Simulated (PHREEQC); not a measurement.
0.058 g of hydrous ferric oxide (600 m²/g; 0.2 weak and 0.005 strong sites per Fe, Dzombak-Morel constants, diffuse double layer) in 1 kg of water with 0.005 mol/kgw of an inert sodium salt and 3.7e-05 mol CuSO4, at 25 °C; the pH is set by adding NaOH or the inert anion's acid. Oxygen is held at 0.21 atm. No CO2 enters from the air. No solid was allowed to form.

Model: ion-association model, wateq4f.dat, run in PHREEQC.

| pH | S sorbed (%) | Cu sorbed (%) | surface charge σ (C/m²) |
|---|---|---|---|
| 4 | 97.9 | 0.8 | 0.089 |
| 4.67 | 90.5 | 7.4 | 0.057 |
| 5.33 | 71.6 | 31.1 | 0.039 |
| 6 | 50.6 | 77.8 | 0.031 |
| 6.67 | 29.1 | 95.3 | 0.024 |
| 7.33 | 8.0 | 96.9 | 0.016 |
| 8 | 0.7 | 96.2 | 0.007 |
| 8.67 | 0.0 | 95.8 | 0.001 |
| 9.33 | 0.0 | 95.3 | -0.006 |
| 10 | 0.0 | 94.6 | -0.015 |
| 10.67 | 0.0 | 93.0 | -0.033 |
| 11.33 | 0.0 | 88.3 | -0.068 |
| 12 | 0.0 | 69.0 | -0.151 |

Along this series the solution becomes supersaturated in solids that the run did not let form, among them Tenorite. The database's constant for dissolved Cu(OH)2 is higher than later reviews accept.
